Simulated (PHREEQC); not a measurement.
Make-up at 3.1 °C: 0.069 mol/kgw Sr(NO3)2 and 0.08 mol/kgw Al2(SO4)3. Closed to the air; pH follows from the charge balance.

Model: ion-association model, phreeqc.dat, run in PHREEQC.

Each row changes one thing in this solution. This is a speciation only: nothing precipitates in the calculation.

| case | pH | ionic strength (mol/kgw) | AlSO4+ (mol/kgw) | SO4-2 (mol/kgw) | Al(SO4)2- (mol/kgw) | Al+3 (mol/kgw) | SI of Gibbsite (Al(OH)3) |
|---|---|---|---|---|---|---|---|
| as made | 4.00 | 0.454 | 0.101 | 0.0521 | 0.0332 | 0.0257 | -0.04 |
| Sr(NO3)2 left out | 4.11 | 0.255 | 0.101 | 0.0540 | 0.0427 | 0.0166 | ___ |
| diluted 5-fold with water | 4.19 | 0.109 | ___ | 0.0158 | 0.00359 | 0.00678 | +0.21 |
| Sr(NO3)2 from 0.069 to 0.345 mol/kgw | 3.84 | 1.29 | 0.0921 | 0.0512 | 0.0193 | 0.0482 | ___ |
| 0.025 mol/kgw NaCl added | 4.00 | 0.484 | 0.101 | 0.0527 | 0.0327 | 0.0265 | -0.05 |

**Question.** Fill in the missing entries.

**Answer.** 
- Sr(NO3)2 left out, SI of Gibbsite (Al(OH)3): +0.20
- diluted 5-fold with water, AlSO4+ (mol/kgw): 0.0215
- Sr(NO3)2 from 0.069 to 0.345 mol/kgw, SI of Gibbsite (Al(OH)3): -0.43

The ionic strength passes 0.7 mol/kgw, the rough limit of the ion-association models, in Sr(NO3)2 from 0.069 to 0.345 mol/kgw. Some of these states are supersaturated (in Celestite, Gibbsite (slow to form), for instance). Away from 25 °C the constants follow the database's enthalpies or fits; those with neither stay at their 25 °C values.
